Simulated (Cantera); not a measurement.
Cantera run, input and output.

```python
import numpy as np
import cantera as ct

gas = ct.Solution("gri30.yaml")
gas.TPX = 2125, 13332, {'CH4': 1, 'H2O': 5}
reactor = ct.IdealGasConstPressureReactor(gas, energy="off", clone=False)
net = ct.ReactorNet([reactor])
net.rtol, net.atol = 1e-08, 1e-18
show = ['CH4', 'H2O', 'CH2O', 'HCO', 'C2H', 'CH2', 'H2O2']
times = np.geomspace(0.0003, 20, 10)

steps = ct.SolutionArray(gas, extra=["t"])
rows = []
print(f"{'t/s':>10s}{'T/K':>9s}{'P/Pa':>11s}" + "".join(f"{s:>11s}" for s in show))
for t in times:
    while net.time < t:
        t_next = net.step()
        steps.append(gas.state, t=t_next)
    rows.append([np.interp(t, steps.t, y) for y in (steps.T, steps.P, *steps(*show).X.T)])
    print(f"{t:10.3e}{rows[-1][0]:9.1f}{rows[-1][1]:11.4g}" + "".join(f"{x:11.3e}" for x in rows[-1][2:]))
rate = np.gradient(steps.T, steps.t)
print("integrator steps:", len(steps.t))
if steps.T.max() > steps.T[0] + 200:
    print(f"time of steepest temperature rise: {steps.t[rate.argmax()]:.4e} s")
gas.TPX = 2125, 13332, {'CH4': 1, 'H2O': 5}
gas.equilibrate("TP")
print(f"equilibrium (TP): T = {gas.T:.1f} K  " + "  ".join(f"{s} {gas[s].X[0]:.3e}" for s in show))
```

Output:

```
       t/s      T/K       P/Pa        CH4        H2O       CH2O        HCO        C2H        CH2       H2O2
 3.000e-04   2125.0  1.333e+04  3.858e-02  7.194e-01  2.608e-04  4.512e-06  1.275e-05  8.850e-05  1.274e-09
 1.031e-03   2125.0  1.333e+04  9.498e-03  6.402e-01  7.295e-05  1.901e-06  1.446e-05  4.351e-05  1.278e-09
 3.541e-03   2125.0  1.333e+04  4.597e-03  5.392e-01  2.381e-05  8.071e-07  5.400e-06  1.883e-05  8.163e-10
 1.216e-02   2125.0  1.333e+04  4.986e-04  4.774e-01  1.907e-06  9.039e-08  2.155e-07  1.687e-06  6.079e-10
 4.179e-02   2125.0  1.333e+04  8.214e-11  4.735e-01  2.161e-09  2.139e-08  4.124e-14  4.404e-13  9.517e-10
 1.436e-01   2125.0  1.333e+04  4.488e-12  4.732e-01  2.137e-09  2.294e-08  1.683e-19  3.134e-14  1.099e-09
 4.932e-01   2125.0  1.333e+04  4.486e-12  4.732e-01  2.137e-09  2.295e-08  1.683e-19  3.134e-14  1.100e-09
 1.695e+00   2125.0  1.333e+04  4.486e-12  4.732e-01  2.137e-09  2.295e-08  1.683e-19  3.134e-14  1.100e-09
 5.822e+00   2125.0  1.333e+04  4.486e-12  4.732e-01  2.137e-09  2.295e-08  1.683e-19  3.134e-14  1.100e-09
 2.000e+01   2125.0  1.333e+04  4.486e-12  4.732e-01  2.137e-09  2.295e-08  1.683e-19  3.134e-14  1.100e-09
integrator steps: 1422
equilibrium (TP): T = 2125.0 K  CH4 5.232e-12  H2O 4.732e-01  CH2O 2.137e-09  HCO 2.295e-08  C2H 1.938e-19  CH2 3.565e-14  H2O2 1.100e-09
```

Cantera simulation using GRI-Mech 3.0 (53 species, 325 reactions); the numbers are that mechanism's predictions, not measurements.
